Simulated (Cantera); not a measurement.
Charge: 1 mol C, 2.1 mol NH₃, 5.3 mol H₂, at 150000 Pa.

Method: chemical equilibrium by Gibbs-energy minimisation in Cantera with the NASA 1993 tables (ideal gas, pure condensed phases). Candidate condensed phases: C, C₆H₆, C₇H₈, C₈H₁₈; 92 gas species. Rates play no part. All values below are at 1452 °C.

Base state: H₂ 0.887, N₂ 0.110, HCN 0.00131, CH₄ 0.00118, H 0.000143, C₂H₂ (acetylene) 8.18e-5, HNC 4.17e-5, NH₃ 1.43e-5 (mole fractions); condensed: C(graphite).

Q: What changes in the equilibrium state with this change: 0.71 mol H₂O added?

A: 
```json
[
 {"species": "H₂", "before": "0.887", "after": "0.837"},
 {"species": "N₂", "before": "0.110", "after": "0.0956"},
 {"species": "CO", "before": "0", "after": "0.0650"},
 {"species": "H₂O", "before": "0", "after": "3.43e-5"},
 {"species": "NH₃", "before": "1.43e-5", "after": "1.22e-5"},
 {"species": "C(graphite), mol", "before": "0.974", "after": "0.264"}
]
```
Further candidate phases: H₂O.
